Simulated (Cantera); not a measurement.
An adiabatic, constant-pressure homogeneous reactor starts with C2H4 : O2 : N2 = 1 : 3 : 11.3 (molar parts), at 1175 K and 0.987 atm. Integrator tolerance rtol = 1e-08.

Detailed kinetics in Cantera: GRI-Mech 3.0 (53 species, 325 reactions). GRI-Mech 3.0 was tuned for natural gas; its chemistry of ethylene as a main component is partial and can be far from experiment.

Task: What does this change do: constant volume in place of constant pressure?

Result: 
```tsv
quantity	before	after
time of steepest temperature rise	0.791 ms	0.776 ms
temperature at 2.00 s	2701 K	2913 K
equilibrium temperature	2701 K	2913 K
x(C2H4) at 2.00 s	<1e-12 (gas-phase equilibrium <1e-12)	<1e-12 (gas-phase equilibrium <1e-12)
x(O2) at 2.00 s	0.0210 (gas-phase equilibrium 0.0210)	0.0235 (gas-phase equilibrium 0.0235)
x(NO2) at 2.00 s	2.21e-6 (gas-phase equilibrium 2.21e-6)	4.49e-6 (gas-phase equilibrium 4.49e-6)
x(HCN) at 2.00 s	9.21e-10 (gas-phase equilibrium 9.21e-10)	4.21e-9 (gas-phase equilibrium 4.21e-9)
x(C2H6) at 2.00 s	<1e-12 (gas-phase equilibrium <1e-12)	<1e-12 (gas-phase equilibrium <1e-12)
x(C2H) at 2.00 s	<1e-12 (gas-phase equilibrium <1e-12)	<1e-12 (gas-phase equilibrium <1e-12)
```

Task: What does this change do: pressure from 0.987 atm to 0.395 atm?

Result: 
| quantity | before | after |
|---|---|---|
| time of steepest temperature rise | 0.791 ms | 0.751 ms |
| temperature at 2.00 s | 2701 K | 2638 K |
| equilibrium temperature | 2701 K | 2638 K |
| x(C2H4) at 2.00 s | <1e-12 (gas-phase equilibrium <1e-12) | <1e-12 (gas-phase equilibrium <1e-12) |
| x(O2) at 2.00 s | 0.0210 (gas-phase equilibrium 0.0210) | 0.0231 (gas-phase equilibrium 0.0231) |
| x(NO2) at 2.00 s | 2.21e-6 (gas-phase equilibrium 2.21e-6) | 1.48e-6 (gas-phase equilibrium 1.48e-6) |
| x(HCN) at 2.00 s | 9.21e-10 (gas-phase equilibrium 9.21e-10) | 4.81e-10 (gas-phase equilibrium 4.81e-10) |
| x(C2H6) at 2.00 s | <1e-12 (gas-phase equilibrium <1e-12) | <1e-12 (gas-phase equilibrium <1e-12) |
| x(C2H) at 2.00 s | <1e-12 (gas-phase equilibrium <1e-12) | <1e-12 (gas-phase equilibrium <1e-12) |
